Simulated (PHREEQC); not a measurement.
PHREEQC input (ion-association model, wateq4f.dat):

```
SOLUTION 1
  temp 25
  units mmol/kgw
  pH 7 charge
  S(6) 40.11
  Ag 0.22
  Cl 22
  Na 102
  C(4) 1 CO2(g) -3.4
END
```

Output:

```
Initial solution 1.

-----------------------------Solution composition------------------------------

	Elements           Molality       Moles

	Ag                2.200e-04   2.200e-04
	C(4)              1.783e-05   1.783e-05  Equilibrium with CO2(g)
	Cl                2.200e-02   2.200e-02
	Na                1.020e-01   1.020e-01
	S(6)              4.011e-02   4.011e-02

----------------------------Description of solution----------------------------

                                       pH  =   5.765      Charge balance
                                       pe  =   4.000
                        Activity of water  =   0.997
                 Ionic strength (mol/kgw)  =   1.309e-01
                       Mass of water (kg)  =   1.000e+00
                 Total alkalinity (eq/kg)  =   2.071e-17
                       Total CO2 (mol/kg)  =   1.783e-05
                       Temperature (°C)  =  25.00
                  Electrical balance (eq)  =  -4.233e-15
 Percent error, 100*(Cat-|An|)/(Cat+|An|)  =  -0.00
                               Iterations  =  10
                                  Total H  = 1.110124e+02
                                  Total O  = 5.566670e+01

----------------------------Distribution of species----------------------------

                                               Log       Log       Log    mole V
   Species          Molality    Activity  Molality  Activity     Gamma  cm³/mol

   H+              2.107e-06   1.716e-06    -5.676    -5.765    -0.089      0.00
   OH-             7.854e-09   5.818e-09    -8.105    -8.235    -0.130     (0)
   H2O             5.551e+01   9.973e-01     1.744    -0.001     0.000     18.07
Ag            2.200e-04
   AgCl2-          1.439e-04   1.103e-04    -3.842    -3.957    -0.115     (0)
   AgCl            6.650e-05   6.854e-05    -4.177    -4.164     0.013     (0)
   AgCl3-2         5.384e-06   1.859e-06    -5.269    -5.731    -0.462     (0)
   Ag+             2.984e-06   2.287e-06    -5.525    -5.641    -0.115     (0)
   AgSO4-          6.825e-07   5.232e-07    -6.166    -6.281    -0.115     (0)
   AgCl4-3         5.434e-07   4.965e-08    -6.265    -7.304    -1.039     (0)
   AgOH            1.290e-12   1.329e-12   -11.889   -11.876     0.013     (0)
   Ag(OH)2-        1.008e-18   7.725e-19   -17.997   -18.112    -0.115     (0)
C(4)          1.783e-05
   CO2             1.315e-05   1.355e-05    -4.881    -4.868     0.013     (0)
   HCO3-           4.538e-06   3.504e-06    -5.343    -5.455    -0.112     (0)
   NaHCO3          1.413e-07   1.456e-07    -6.850    -6.837     0.013     (0)
   CO3-2           2.696e-10   9.575e-11    -9.569   -10.019    -0.450     (0)
   NaCO3-          1.707e-10   1.318e-10    -9.768    -9.880    -0.112     (0)
Cl            2.200e-02
   Cl-             2.163e-02   1.609e-02    -1.665    -1.793    -0.128     (0)
   AgCl2-          1.439e-04   1.103e-04    -3.842    -3.957    -0.115     (0)
   AgCl            6.650e-05   6.854e-05    -4.177    -4.164     0.013     (0)
   AgCl3-2         5.384e-06   1.859e-06    -5.269    -5.731    -0.462     (0)
   AgCl4-3         5.434e-07   4.965e-08    -6.265    -7.304    -1.039     (0)
H(0)          4.045e-23
   H2              2.023e-23   2.085e-23   -22.694   -22.681     0.013     (0)
Na            1.020e-01
   Na+             9.637e-02   7.391e-02    -1.016    -1.131    -0.115     (0)
   NaSO4-          5.629e-03   4.346e-03    -2.250    -2.362    -0.112     (0)
   NaHCO3          1.413e-07   1.456e-07    -6.850    -6.837     0.013     (0)
   NaCO3-          1.707e-10   1.318e-10    -9.768    -9.880    -0.112     (0)
O(0)          0.000e+00
   O2              0.000e+00   0.000e+00   -47.033   -47.020     0.013     (0)
S(6)          4.011e-02
   SO4-2           3.448e-02   1.173e-02    -1.462    -1.931    -0.468     (0)
   NaSO4-          5.629e-03   4.346e-03    -2.250    -2.362    -0.112     (0)
   HSO4-           2.581e-06   1.957e-06    -5.588    -5.708    -0.120     (0)
   AgSO4-          6.825e-07   5.232e-07    -6.166    -6.281    -0.115     (0)

------------------------------Saturation indices-------------------------------

  Phase               SI** log IAP   log K(298 K,   1 atm)

  Ag2CO3          -10.23    -21.30  -11.07  Ag2CO3
  Ag2O            -12.33      0.25   12.58  Ag2O
  AgMetal           3.87     -9.64  -13.51  Ag
  Cerargyrite       2.32     -7.43   -9.75  AgCl
  CO2(g)           -3.40     -4.87   -1.47  CO2
  H2(g)           -19.53    -22.68   -3.15  H2
  H2O(g)           -1.51     -0.00    1.51  H2O
  Halite           -4.51     -2.92    1.58  NaCl
  Mirabilite       -3.09     -4.20   -1.11  Na2SO4:10H2O
  Nahcolite        -6.04     -6.59   -0.55  NaHCO3
  Natron          -10.98    -12.29   -1.31  Na2CO3:10H2O
  O2(g)           -44.13    -47.02   -2.89  O2
  Thenardite       -4.01     -4.19   -0.18  Na2SO4
  Thermonatrite   -12.41    -12.28    0.12  Na2CO3:H2O
  Trona           -18.08    -18.87   -0.80  NaHCO3:Na2CO3:2H2O

**For a gas, SI = log10(fugacity). Fugacity = pressure * phi / 1 atm.
  For ideal gases, phi = 1.
```

This is a speciation only: nothing precipitates in the calculation. Saturation is exceeded, for instance for Cerargyrite; the values hold only as long as no solid forms. Complexes and solids missing from the database can't appear. Rows of some solids may be left out of the saturation table. The pe isn't typed and stays at its default of 4, so the indices of metals, sulfur and redox gases mean little.
